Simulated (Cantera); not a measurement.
An adiabatic, constant-volume homogeneous reactor starts with C2H4 : O2 : N2 = 1 : 6.82 : 25.6 (molar parts), at 1300 K and 500000 Pa. Integrator tolerance rtol = 1e-08.

Model: GRI-Mech 3.0 (53 species, 325 reactions), integrated in Cantera. GRI-Mech 3.0 was tuned for natural gas; its chemistry of ethylene as a main component is partial and can be far from experiment.

Question: What does this change do: pressure from 500000 Pa to 63000 Pa?

Answer: 
```
quantity                                                            before                                    after
---------------------------------  ---------------------------------------  ---------------------------------------
time of steepest temperature rise                                  70.9 µs                                 0.177 ms
temperature at 2.00 s                                               2510 K                                   2460 K
equilibrium temperature                                             2510 K                                   2460 K
x(C2H4) at 2.00 s                    <1e-12 (gas-phase equilibrium <1e-12)    <1e-12 (gas-phase equilibrium <1e-12)
x(O2) at 2.00 s                        0.105 (gas-phase equilibrium 0.105)      0.105 (gas-phase equilibrium 0.105)
x(N2O) at 2.00 s                   2.75e-6 (gas-phase equilibrium 2.75e-6)  8.84e-7 (gas-phase equilibrium 8.84e-7)
x(HO2) at 2.00 s                   1.16e-5 (gas-phase equilibrium 1.16e-5)  5.92e-6 (gas-phase equilibrium 5.92e-6)
x(C2H) at 2.00 s                     <1e-12 (gas-phase equilibrium <1e-12)    <1e-12 (gas-phase equilibrium <1e-12)
```
